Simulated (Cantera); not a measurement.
A freely propagating, adiabatic, planar premixed flame of C₂H₆ : O₂ : N₂ = 1 : 3.72 : 14 (molar parts), equivalence ratio 0.94, unburnt at 398 K and 1.01 bar; mixture-averaged transport, grid criteria slope 0.08 and curve 0.16, no radiation.

Computed with Cantera and GRI-Mech 3.0 (53 species, 325 reactions). Burning velocities carry a grid error of a few per cent, more on coarse grids.

What does this change do: C2H6 1 to 0.77 parts?


```csv
quantity,before,after
laminar burning velocity,63.9 cm/s,43.6 cm/s
thermal thickness,0.351 mm,0.439 mm
peak x(H₂O₂),8.87e-5,0.000159
peak x(H₂),0.0177,0.00804
peak x(C₂H₄),0.00494,0.00395
```

What does this change do: C2H6 1 to 0.78 parts?


| quantity | before | after |
|---|---|---|
| laminar burning velocity | 63.9 cm/s | 44.7 cm/s |
| thermal thickness | 0.351 mm | 0.432 mm |
| peak x(H₂O₂) | 8.87e-5 | 0.000154 |
| peak x(H₂) | 0.0177 | 0.00839 |
| peak x(C₂H₄) | 0.00494 | 0.00399 |
